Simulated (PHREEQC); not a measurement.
Predominance of Mn at 10 °C: total Mn 4e-05 mol/kgw, in an inert sodium salt; pH is set by adding NaOH or an inert acid, and the ionic strength runs from 0.010 to 0.44 mol/kgw over the map. No CO2 enters from the air. The second axis is log10 of total C(4) in mol/kgw; Mn is present as Mn(2), closed to oxygen. The run lets Rhodochrosite, Pyrochroite precipitate or redissolve, and no other solid.  Each point names the form that holds most of the Mn.

The numbers come from PHREEQC with the ion-association model, wateq4f.dat.

```
log total C(4) | pH from 1 to 9 in steps of 0.67
    -1 | A A A A A A A A C B B B B
 -1.42 | A A A A A A A A A B B B B
 -1.83 | A A A A A A A A A B B B B
 -2.25 | A A A A A A A A A B B B B
 -2.67 | A A A A A A A A A A B B B
 -3.08 | A A A A A A A A A A B B B
  -3.5 | A A A A A A A A A A A B B
 -3.92 | A A A A A A A A A A A A B
 -4.33 | A A A A A A A A A A A A B
 -4.75 | A A A A A A A A A A A A A
 -5.17 | A A A A A A A A A A A A A
 -5.58 | A A A A A A A A A A A A A
    -6 | A A A A A A A A A A A A A
```

Key: A = Mn+2, B = Rhodochrosite (solid), C = MnHCO3+.

Phases and species missing from the database can't appear, and slow reactions may keep a real system off this map. At this temperature some constants are extrapolated from 25 °C, and those without enthalpy data are left unchanged.
